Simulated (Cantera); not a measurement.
# Gas-phase reforming

A perfectly stirred reactor is fed with CH4 : H2O = 5.6 : 4 (molar parts), at 5.70 bar; it is held at 1375 K, and followed from long to short residence time.

Cantera simulation using GRI-Mech 3.0 (53 species, 325 reactions); the numbers are that mechanism's predictions, not measurements. GRI-Mech 3.0 stops at C3 and has no aromatics, soot or wall deposition, so with more carbon than oxygen in the feed, carbon stays in small species such as C2H2 where larger ones or solid carbon would form.

```
τ (s)    x CH4  x H2O   x HO2   x CH2CO    x CH3     x O  x H2O2
-------  -----  -----  ------  --------  -------  ------  ------
0.30     0.524  0.403  <1e-12   4.11e-6  2.23e-5  <1e-12  <1e-12
0.087    0.564  0.413  <1e-12   9.45e-7  2.45e-5  <1e-12  <1e-12
0.025    0.578  0.416  <1e-12   5.50e-8  2.34e-5  <1e-12  <1e-12
0.0071   0.582  0.417  <1e-12  9.26e-10  1.96e-5  <1e-12  <1e-12
0.0020   0.583  0.417  <1e-12  8.25e-12  1.62e-5  <1e-12  <1e-12
0.00058  0.583  0.417  <1e-12    <1e-12  1.41e-5  <1e-12  <1e-12
0.00017  0.583  0.417  <1e-12    <1e-12  1.12e-5  <1e-12  <1e-12
```
x: mole fraction; the columns are a selection and need not sum to one.
